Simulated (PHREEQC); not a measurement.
Part of a PHREEQC output (ion-association model, phreeqc.dat) (species under 1e-09 mol/kgw left out):

```
Initial solution 1.

-----------------------------Solution composition------------------------------

	Elements           Molality       Moles

	P                 2.000e-02   2.000e-02

----------------------------Description of solution----------------------------

                                       pH  =   2.102      Charge balance
                                       pe  =   4.000
    Specific Conductance (µS/cm,  45°C)  = 4591
                        Density (g/cm³)  =   0.99133
                               Volume (L)  =   1.01072
                        Activity of water  =   1.000
                 Ionic strength (mol/kgw)  =   8.632e-03
                       Mass of water (kg)  =   1.000e+00
                 Total alkalinity (eq/kg)  =  -2.000e-02
                       Temperature (°C)  =  45.00
                  Electrical balance (eq)  =  -2.476e-11
 Percent error, 100*(Cat-|An|)/(Cat+|An|)  =  -0.00
                               Iterations  =   8
                                  Total H  = 1.110724e+02
                                  Total O  = 5.558622e+01

----------------------------Distribution of species----------------------------

                                               Log       Log       Log    mole V
   Species          Molality    Activity  Molality  Activity     Gamma  cm³/mol

   H+              8.632e-03   7.899e-03    -2.064    -2.102    -0.038      0.00
   H2O             5.551e+01   9.995e-01     1.744    -0.000     0.000     18.19
P             2.000e-02
   H3PO4           1.137e-02   1.139e-02    -1.944    -1.943     0.001     48.25
   H2PO4-          8.631e-03   7.833e-03    -2.064    -2.106    -0.042     32.76
   HPO4-2          1.012e-07   6.838e-08    -6.995    -7.165    -0.170      6.04

------------------------------Saturation indices-------------------------------

  Phase               SI** log IAP   log K(318 K,   1 atm)

  H2(g)           -12.30    -15.44   -3.13  H2
  H2O(g)           -1.03     -0.00    1.03  H2O
  O2(g)           -52.45    -55.46   -3.01  O2

**For a gas, SI = log10(fugacity). Fugacity = pressure * phi / 1 atm.
  For ideal gases, phi = 1.
```

**Question.** What share of the P does its main species hold, and what mean charge does dissolved P carry?

**Answer.** H3PO4 holds 57 % of the P; over all its species the charge per P is -0.43.

This is a speciation only: nothing precipitates in the calculation. At this temperature some constants are extrapolated from 25 °C, and those without enthalpy data are left unchanged. Rows of some solids may be left out of the saturation table. The pe isn't typed and stays at its default of 4, so the indices of metals, sulfur and redox gases mean little. Solids whose constants lack an enthalpy keep their 25 °C log K in the table.
